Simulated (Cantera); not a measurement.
Input (Python, Cantera) and output of one run.

```python
import numpy as np
import cantera as ct

gas_names = """
    F2 HF CL HCL
""".split()
cond_names = """
    Ba(cr) Ba(L) BaF2(a) BaF2(b,c) BaF2(L)
""".split()


# ... load() reads the species with a 1 bar reference pressure and builds the phases ...
species = {s.name: s for s in load("nasa_gas.yaml", gas_names) + load("nasa_condensed.yaml", cond_names)}
# Each term lists the table entries of one substance; the one whose range holds T is used.
reactions = {
    'F2(g) + Ba = BaF2':
        [(-1, ['F2']), (-1, ['Ba(cr)', 'Ba(L)']), (1, ['BaF2(a)', 'BaF2(b,c)', 'BaF2(L)'])],
    '2 HF(g) + 2 Cl(g) + Ba = 2 HCl(g) + BaF2':
        [(-2, ['HF']), (-2, ['CL']), (-1, ['Ba(cr)', 'Ba(L)']), (2, ['HCL']), (1, ['BaF2(a)', 'BaF2(b,c)', 'BaF2(L)'])],
}


def pick(names, T):
    return next(species[n] for n in names if species[n].thermo.min_temp <= T <= species[n].thermo.max_temp)


results = []
for label, terms in reactions.items():
    print(label)
    print("     T/K   dH/kJ  dS/(J/K)   dG/kJ   log10 K")
    for T in [300, 1673, 1698, 1723, 1748, 1773, 1798]:
        used = [(nu, pick(names, T)) for nu, names in terms]
        dH = sum(nu * s.thermo.h(T) for nu, s in used) / 1e6
        dS = sum(nu * s.thermo.s(T) for nu, s in used) / 1e3
        dG = dH - T * dS / 1e3
        logK = -dG * 1e6 / (ct.gas_constant * T * np.log(10))
        results.append((label, T, dH, dS, dG, logK, [s.name for _, s in used]))
        print(f"{T:8g} {dH:8.1f} {dS:8.1f} {dG:8.1f} {logK:8.2f}")
```

It prints:

```
F2(g) + Ba = BaF2
     T/K   dH/kJ  dS/(J/K)   dG/kJ   log10 K
     300  -1208.5   -168.8  -1157.9   201.60
    1673  -1155.6   -125.1   -946.2    29.54
    1698  -1155.0   -124.8   -943.1    29.01
    1723  -1154.5   -124.5   -940.0    28.50
    1748  -1154.0   -124.2   -936.9    28.00
    1773  -1153.5   -123.9   -933.8    27.51
    1798  -1152.9   -123.6   -930.7    27.04
2 HF(g) + 2 Cl(g) + Ba = 2 HCl(g) + BaF2
     T/K   dH/kJ  dS/(J/K)   dG/kJ   log10 K
     300  -1090.6   -270.2  -1009.6   175.78
    1673  -1045.5   -239.4   -644.9    20.13
    1698  -1045.0   -239.1   -638.9    19.65
    1723  -1044.5   -238.9   -632.9    19.19
    1748  -1043.9   -238.6   -626.9    18.73
    1773  -1043.4   -238.3   -621.0    18.29
    1798  -1042.9   -238.0   -615.0    17.87
```

Cantera with NASA thermochemical tables; ideal gases at 1 bar, condensed phases pure. Condensed species are held in their standard states even where they would react or evaporate.
